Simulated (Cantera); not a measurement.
## Premixed flame

A freely propagating, adiabatic, planar premixed flame of 4.85 % C₂H₄, 19.9 % O₂, 75.2 % N₂, equivalence ratio 0.73, unburnt at 550 K and 100000 Pa; unity-Lewis-number transport, grid criteria slope 0.08 and curve 0.16, no radiation.

Cantera simulation using GRI-Mech 3.0 (53 species, 325 reactions); the numbers are that mechanism's predictions, not measurements. GRI-Mech 3.0 was tuned for natural gas; its chemistry of ethylene as a main component is partial and can be far from experiment. Unity Lewis numbers drop preferential diffusion, which matters most where H2 and H carry the flame. Burning velocities carry a grid error of a few per cent, more on coarse grids.

| z (mm) | T (K) | u (m/s) | x C₂H₄ | x O₂ | x HCO | x CO₂ | x OH | x C₂H₂ |
|---|---|---|---|---|---|---|---|---|
| -0.885 | 550 | 1.24 | 0.0485 | 0.199 | <1e-8 | 1.85e-6 | <1e-8 | 5.29e-8 |
| -0.590 | 551 | 1.24 | 0.0485 | 0.199 | <1e-8 | 2.76e-5 | <1e-8 | 7.87e-7 |
| -0.443 | 555 | 1.25 | 0.0483 | 0.199 | <1e-8 | 0.000114 | 1.25e-8 | 3.25e-6 |
| -0.295 | 582 | 1.31 | 0.0472 | 0.197 | <1e-8 | 0.000710 | 3.94e-7 | 2.02e-5 |
| -0.148 | 820 | 1.87 | 0.0366 | 0.174 | 8.15e-7 | 0.00626 | 3.72e-5 | 0.000177 |
| -0.0738 | 1175 | 2.71 | 0.0202 | 0.140 | 2.34e-5 | 0.0156 | 0.000580 | 0.000427 |
| 0 | 1545 | 3.61 | 0.00435 | 0.100 | 7.22e-5 | 0.0290 | 0.00294 | 0.000487 |
| 0.0738 | 1709 | 4.01 | 0.000257 | 0.0792 | 1.90e-5 | 0.0416 | 0.00583 | 7.55e-5 |
| 0.148 | 1767 | 4.13 | 7.55e-6 | 0.0715 | 1.39e-6 | 0.0512 | 0.00721 | 3.09e-6 |
| 0.295 | 1840 | 4.28 | 1.13e-8 | 0.0655 | 5.91e-8 | 0.0630 | 0.00831 | <1e-8 |
| 0.590 | 1935 | 4.47 | <1e-8 | 0.0612 | 2.56e-8 | 0.0726 | 0.00878 | <1e-8 |
| 1.18 | 2031 | 4.66 | <1e-8 | 0.0587 | <1e-8 | 0.0793 | 0.00819 | <1e-8 |
| 2.36 | 2112 | 4.82 | <1e-8 | 0.0568 | <1e-8 | 0.0851 | 0.00693 | <1e-8 |
x: mole fraction of selected species; z is measured from the peak of heat release.

* **laminar burning velocity**: 124 cm/s
* **thermal thickness**: 0.295 mm
* **peak x(HCO)**: 7.31e-5
* **peak x(OH)**: 0.00879
* **peak x(C₂H₂)**: 0.000555
* **grid points**: 137
